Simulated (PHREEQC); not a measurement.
PHREEQC input (ion-association model, phreeqc.dat):

```
SOLUTION 1
  temp 25
  units mmol/kgw
  pH 7 charge
  S(6) 2.5
  N(-3) 2.5
END
```

Output (species under 1e-10 mol/kgw left out):

```
Initial solution 1.

-----------------------------Solution composition------------------------------

	Elements           Molality       Moles

	N(-3)             2.500e-03   2.500e-03
	S(6)              2.500e-03   2.500e-03

----------------------------Description of solution----------------------------

                                       pH  =   2.696      Charge balance
                                       pe  =   4.000
    Specific Conductance (µS/cm,  25°C)  = 1207
                        Density (g/cm³)  =   0.99724
                               Volume (L)  =   1.00306
                        Activity of water  =   1.000
                 Ionic strength (mol/kgw)  =   6.758e-03
                       Mass of water (kg)  =   1.000e+00
                 Total alkalinity (eq/kg)  =  -2.500e-03
                       Temperature (°C)  =  25.00
                  Electrical balance (eq)  =  -6.939e-18
 Percent error, 100*(Cat-|An|)/(Cat+|An|)  =  -0.00
                               Iterations  =   7
                                  Total H  = 1.110249e+02
                                  Total O  = 5.551622e+01

----------------------------Distribution of species----------------------------

                                               Log       Log       Log    mole V
   Species          Molality    Activity  Molality  Activity     Gamma  cm³/mol

   H+              2.177e-03   2.014e-03    -2.662    -2.696    -0.034      0.00
   H2O             5.551e+01   9.999e-01     1.744    -0.000     0.000     18.07
N(-3)         2.500e-03
   NH4+            2.452e-03   2.240e-03    -2.610    -2.650    -0.039     18.01
   NH4SO4-         4.766e-05   4.370e-05    -4.322    -4.360    -0.038     37.68
   NH3             6.329e-10   6.339e-10    -9.199    -9.198     0.001     24.42
S(6)          2.500e-03
   SO4-2           2.129e-03   1.514e-03    -2.672    -2.820    -0.148     14.70
   HSO4-           3.234e-04   2.965e-04    -3.490    -3.528    -0.038     40.32
   NH4SO4-         4.766e-05   4.370e-05    -4.322    -4.360    -0.038     37.68

------------------------------Saturation indices-------------------------------

  Phase               SI** log IAP   log K(298 K,   1 atm)

  H2(g)           -13.44    -16.54   -3.10  H2
  H2O(g)           -1.50     -0.00    1.50  H2O
  NH3(g)          -10.99     -9.20    1.80  NH3
  O2(g)           -56.40    -59.30   -2.89  O2

**For a gas, SI = log10(fugacity). Fugacity = pressure * phi / 1 atm.
  For ideal gases, phi = 1.
```

No solid was allowed to form. Rows of some solids may be left out of the saturation table. The pe isn't typed and stays at its default of 4, so the indices of metals, sulfur and redox gases mean little.
